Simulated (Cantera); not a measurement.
What does this Cantera script print?

```python
import numpy as np
import cantera as ct

gas = ct.Solution("gri30.yaml")
gas.TPX = 300, 100000, {'C2H4': 1, 'O2': 3.75, 'N2': 14.1}
flame = ct.FreeFlame(gas, width=0.04)
flame.set_refine_criteria(ratio=3, slope=0.08, curve=0.16)
flame.transport_model = "mixture-averaged"
flame.solve(loglevel=0, auto=True)
z, T = flame.grid, flame.T
thick = (T[-1] - T[0]) / np.gradient(T, z).max()
show = ['C2H4', 'O2', 'NO', 'HCO', 'CO', 'C2H6']
print(f"laminar burning velocity  {flame.velocity[0] * 100:.3f} cm/s")
print(f"burnt temperature         {T[-1]:.1f} K")
print(f"thermal thickness         {thick * 1e3:.4f} mm")
print(f"grid points               {len(z)}")
z0 = z[flame.heat_release_rate.argmax()]
print(f"{'z/mm':>9s}{'T/K':>9s}{'u/(m/s)':>9s}" + "".join(f"{s:>11s}" for s in show))
rows = []
for k in (-3, -2, -1.5, -1, -0.5, -0.25, 0, 0.25, 0.5, 1, 2, 4, 8):
    zz = z0 + k * thick
    rows.append([k * thick, np.interp(zz, z, T), np.interp(zz, z, flame.velocity),
                 *(np.interp(zz, z, flame.X[gas.species_index(s)]) for s in show)])
    print(f"{rows[-1][0] * 1e3:9.3f}{rows[-1][1]:9.1f}{rows[-1][2]:9.3f}" + "".join(f"{x:11.3e}" for x in rows[-1][3:]))
```

Result:

```
laminar burning velocity  65.021 cm/s
burnt temperature         2177.1 K
thermal thickness         0.2938 mm
grid points               148
     z/mm      T/K  u/(m/s)       C2H4         O2         NO        HCO         CO       C2H6
   -0.881    300.0    0.650  5.304e-02  1.989e-01  1.935e-12  2.076e-15  5.285e-07  3.516e-10
   -0.588    300.3    0.651  5.302e-02  1.988e-01  3.238e-11  1.033e-13  8.580e-06  9.210e-09
   -0.441    301.6    0.654  5.298e-02  1.986e-01  1.706e-10  8.728e-13  4.428e-05  6.424e-08
   -0.294    318.6    0.693  5.268e-02  1.973e-01  2.615e-09  3.815e-11  5.933e-04  1.712e-06
   -0.147    626.0    1.379  4.418e-02  1.749e-01  1.662e-07  6.141e-07  1.293e-02  1.048e-04
   -0.073   1063.8    2.374  2.636e-02  1.385e-01  7.311e-07  2.358e-05  3.443e-02  2.035e-04
    0.000   1460.0    3.293  7.469e-03  9.922e-02  1.755e-06  7.205e-05  5.559e-02  4.295e-05
    0.073   1652.1    3.734  6.920e-04  7.496e-02  3.336e-06  3.038e-05  5.895e-02  1.039e-06
    0.147   1717.8    3.871  2.622e-05  6.401e-02  4.980e-06  3.248e-06  5.058e-02  5.594e-09
    0.294   1788.5    4.001  2.772e-08  5.546e-02  7.791e-06  7.678e-08  3.583e-02  4.352e-13
    0.588   1878.1    4.168  5.911e-13  4.981e-02  1.239e-05  3.107e-08  2.379e-02  3.048e-18
    1.175   1972.7    4.351  2.209e-20  4.642e-02  1.921e-05  1.282e-08  1.738e-02  4.824e-26
    2.350   2056.6    4.511  1.579e-27  4.382e-02  2.926e-05  4.088e-09  1.230e-02 -2.037e-30
```

Computed with Cantera and GRI-Mech 3.0 (53 species, 325 reactions). GRI-Mech 3.0 was tuned for natural gas; its chemistry of ethylene as a main component is partial and can be far from experiment. Burning velocities carry a grid error of a few per cent, more on coarse grids.
